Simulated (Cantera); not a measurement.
What does this Cantera script print?

```python
import numpy as np
import cantera as ct

gas = ct.Solution("gri30.yaml")
gas.TPX = 1025, 101325, {'C2H6': 0.005, 'O2': 0.027, 'N2': 1}
reactor = ct.IdealGasConstPressureReactor(gas, energy="off", clone=False)
net = ct.ReactorNet([reactor])
net.rtol, net.atol = 1e-08, 1e-18
show = ['C2H6', 'O2', 'CH2CO', 'NO2', 'CH3', 'H2O']
times = np.geomspace(1e-05, 10, 15)

steps = ct.SolutionArray(gas, extra=["t"])
rows = []
print(f"{'t/s':>10s}{'T/K':>9s}{'P/Pa':>11s}" + "".join(f"{s:>11s}" for s in show))
for t in times:
    while net.time < t:
        t_next = net.step()
        steps.append(gas.state, t=t_next)
    rows.append([np.interp(t, steps.t, y) for y in (steps.T, steps.P, *steps(*show).X.T)])
    print(f"{t:10.3e}{rows[-1][0]:9.1f}{rows[-1][1]:11.4g}" + "".join(f"{x:11.3e}" for x in rows[-1][2:]))
rate = np.gradient(steps.T, steps.t)
print("integrator steps:", len(steps.t))
if steps.T.max() > steps.T[0] + 200:
    print(f"time of steepest temperature rise: {steps.t[rate.argmax()]:.4e} s")
gas.TPX = 1025, 101325, {'C2H6': 0.005, 'O2': 0.027, 'N2': 1}
gas.equilibrate("TP")
print(f"equilibrium (TP): T = {gas.T:.1f} K  " + "  ".join(f"{s} {gas[s].X[0]:.3e}" for s in show))
```

Output:

```
       t/s      T/K       P/Pa       C2H6         O2      CH2CO        NO2        CH3        H2O
 1.000e-05   1025.0  1.013e+05  4.845e-03  2.616e-02  1.621e-25  4.398e-37  2.590e-10  3.220e-14
 2.683e-05   1025.0  1.013e+05  4.845e-03  2.616e-02  4.040e-23  2.425e-35  6.925e-10  3.430e-13
 7.197e-05   1025.0  1.013e+05  4.845e-03  2.616e-02  6.650e-21  4.131e-33  1.841e-09  3.215e-12
 1.931e-04   1025.0  1.013e+05  4.845e-03  2.616e-02  6.929e-19  1.247e-30  4.822e-09  2.844e-11
 5.179e-04   1025.0  1.013e+05  4.845e-03  2.616e-02  4.650e-17  2.629e-28  1.214e-08  2.220e-10
 1.389e-03   1025.0  1.013e+05  4.845e-03  2.616e-02  2.234e-15  3.915e-26  2.756e-08  1.554e-09
 3.728e-03   1025.0  1.013e+05  4.845e-03  2.616e-02  7.577e-14  4.501e-24  4.875e-08  1.029e-08
 1.000e-02   1025.0  1.013e+05  4.845e-03  2.616e-02  1.580e-12  3.865e-22  5.259e-08  6.736e-08
 2.683e-02   1025.0  1.013e+05  4.843e-03  2.616e-02  2.300e-11  2.412e-20  3.595e-08  4.450e-07
 7.197e-02   1025.0  1.013e+05  4.837e-03  2.616e-02  6.477e-10  1.703e-18  1.992e-08  4.353e-06
 1.931e-01   1025.0  1.013e+05  4.742e-03  2.611e-02  1.096e-07  2.107e-16  8.651e-09  7.743e-05
 5.179e-01   1025.0  1.013e+05  3.206e-14  1.095e-02  1.239e-11  1.718e-10  3.316e-10  1.441e-02
 1.389e+00   1025.0  1.013e+05  4.569e-30  9.279e-03  9.326e-22  2.370e-09  1.710e-19  1.450e-02
 3.728e+00   1025.0  1.013e+05  4.196e-28  9.195e-03  4.681e-23  4.015e-09 -1.598e-18  1.450e-02
 1.000e+01   1025.0  1.013e+05 -1.582e-27  9.184e-03 -1.224e-22  3.135e-09  2.047e-19  1.450e-02
integrator steps: 2583
equilibrium (TP): T = 1025.0 K  C2H6 1.204e-78  O2 9.178e-03  CH2CO 1.469e-50  NO2 9.069e-08  CH3 5.673e-45  H2O 1.450e-02
```

Detailed kinetics in Cantera: GRI-Mech 3.0 (53 species, 325 reactions). The temperature is held fixed by assumption; the heat of reaction is taken as removed at once.
